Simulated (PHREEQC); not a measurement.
Part of a PHREEQC output (ion-association model, wateq4f.dat) (species under 1e-09 mol/kgw left out):

```
Initial solution 1.

-----------------------------Solution composition------------------------------

	Elements           Molality       Moles

	Cl                3.200e-01   3.200e-01
	N(5)              4.200e-02   4.200e-02
	Na                6.600e-03   6.600e-03
	Ni                1.810e-01   1.810e-01
	S(6)              3.300e-03   3.300e-03

----------------------------Description of solution----------------------------

                                       pH  =   5.621      Charge balance
                                       pe  =   4.000
                        Activity of water  =   0.991
                 Ionic strength (mol/kgw)  =   4.629e-01
                       Mass of water (kg)  =   1.000e+00
                 Total alkalinity (eq/kg)  =   8.179e-18
                       Temperature (°C)  =  25.00
                  Electrical balance (eq)  =  -1.599e-13
 Percent error, 100*(Cat-|An|)/(Cat+|An|)  =  -0.00
                               Iterations  =   6
                                  Total H  = 1.110124e+02
                                  Total O  = 5.564542e+01

----------------------------Distribution of species----------------------------

                                               Log       Log       Log    mole V
   Species          Molality    Activity  Molality  Activity     Gamma  cm³/mol

   H+              3.122e-06   2.394e-06    -5.506    -5.621    -0.115      0.00
   OH-             6.491e-09   4.146e-09    -8.188    -8.382    -0.195     (0)
   H2O             5.551e+01   9.914e-01     1.744    -0.004     0.000     18.07
Cl            3.200e-01
   Cl-             2.737e-01   1.776e-01    -0.563    -0.750    -0.188     (0)
   NiCl+           2.505e-02   1.833e-02    -1.601    -1.737    -0.136     (0)
   NiCl2           1.063e-02   1.182e-02    -1.974    -1.927     0.046     (0)
N(5)          4.200e-02
   NO3-            4.200e-02   2.603e-02    -1.377    -1.584    -0.208     (0)
Na            6.600e-03
   Na+             6.591e-03   4.682e-03    -2.181    -2.330    -0.148     (0)
   NaSO4-          9.302e-06   6.477e-06    -5.031    -5.189    -0.157     (0)
Ni            1.810e-01
   Ni+2            1.433e-01   4.108e-02    -0.844    -1.386    -0.543     (0)
   NiCl+           2.505e-02   1.833e-02    -1.601    -1.737    -0.136     (0)
   NiCl2           1.063e-02   1.182e-02    -1.974    -1.927     0.046     (0)
   NiSO4           1.987e-03   2.211e-03    -2.702    -2.655     0.046     (0)
   NiOH+           3.209e-06   2.348e-06    -5.494    -5.629    -0.136     (0)
   Ni(SO4)2-2      1.143e-07   3.277e-08    -6.942    -7.485    -0.543     (0)
S(6)          3.300e-03
   NiSO4           1.987e-03   2.211e-03    -2.702    -2.655     0.046     (0)
   SO4-2           1.303e-03   2.760e-04    -2.885    -3.559    -0.674     (0)
   NaSO4-          9.302e-06   6.477e-06    -5.031    -5.189    -0.157     (0)
   Ni(SO4)2-2      1.143e-07   3.277e-08    -6.942    -7.485    -0.543     (0)
   HSO4-           9.569e-08   6.424e-08    -7.019    -7.192    -0.173     (0)

------------------------------Saturation indices-------------------------------

  Phase               SI** log IAP   log K(298 K,   1 atm)

  Bunsenite        -2.60      9.85   12.45  NiO
  H2(g)           -19.24    -22.39   -3.15  H2
  H2O(g)           -1.51     -0.00    1.51  H2O
  Halite           -4.66     -3.08    1.58  NaCl
  Mirabilite       -7.14     -8.26   -1.11  Na2SO4:10H2O
  Morenosite       -2.61     -4.97   -2.36  NiSO4:7H2O
  Ni(OH)2          -0.95      9.85   10.80  Ni(OH)2
  Ni4(OH)6SO4      -7.40     24.60   32.00  Ni4(OH)6SO4
  O2(g)           -44.71    -47.60   -2.89  O2
  Retgersite       -2.93     -4.97   -2.04  NiSO4:6H2O
  Thenardite       -8.04     -8.22   -0.18  Na2SO4

**For a gas, SI = log10(fugacity). Fugacity = pressure * phi / 1 atm.
  For ideal gases, phi = 1.
```

Problem. What share of the Ni does its main species hold, and what mean charge does dissolved Ni carry?

Solution. Ni+2 holds 79 % of the Ni; over all its species the charge per Ni is 1.72.

No solid was allowed to form. Rows of some solids may be left out of the saturation table. The pe isn't typed and stays at its default of 4, so the indices of metals, sulfur and redox gases mean little.
